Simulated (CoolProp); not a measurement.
The fluid at 381.24 K and 2.2 MPa (stagnation) flows isentropically through a choked orifice. The same conditions are run with several fluids, on thermodynamics alone (safety and materials aside).

Model: reference Helmholtz-energy equation of state of each fluid (nitrous oxide: Lemmon 2006; propane: Lemmon 2009; R1123: Akasaka 2020; R1132(E): Akasaka 2024; C3F8 (R218): Lemmon 2006), in CoolProp.

Problem. Rank nitrous oxide, propane, R1123, R1132(E), C3F8 (R218) by throat to inlet pressure ratio, highest first.

Solution. C3F8 (R218) (0.623), propane (0.601), R1123 (0.589), R1132(E) (0.584), nitrous oxide (0.554)

| fluid | mass flux (kg/(m² s)) | throat temperature (K) |
|---|---|---|
| nitrous oxide | 5540 | 336.3 |
| propane | 5500 | 358.6 |
| R1123 | 7380 | 356.9 |
| R1132(E) | 6590 | 353.1 |
| C3F8 (R218) | 11200 | 368.1 |
